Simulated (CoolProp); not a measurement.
The fluid at 293.15 K and 0.577 MPa expands adiabatically to 0.0644 MPa with isentropic efficiency 0.9. The same conditions are run with several fluids, on thermodynamics alone (safety and materials aside).

Values from CoolProp's reference Helmholtz-energy equation of state of each fluid (oxygen: Schmidt 1985; CH2F2 (R32): Tillner-Roth 1997; CHF3 (R23): Penoncello 2003; propylene: Lemmon 2013; C2F6 (R116): Lemmon 2006).

### Question
Rank oxygen, CH2F2 (R32), CHF3 (R23), propylene, C2F6 (R116) by work (kJ/kg), highest first.

### Answer
oxygen (111), propylene (92.0), CH2F2 (R32) (70.9), CHF3 (R23) (54.7), C2F6 (R116) (30.6)

```tsv
fluid	final temperature (K)	final phase	final density (kg/m³)
oxygen	170.1	gas	1.46
CH2F2 (R32)	213.0	two-phase, vapour fraction 0.953	2.05
CHF3 (R23)	204.0	gas	2.71
propylene	216.5	gas	1.55
C2F6 (R116)	246.2	gas	4.40
```
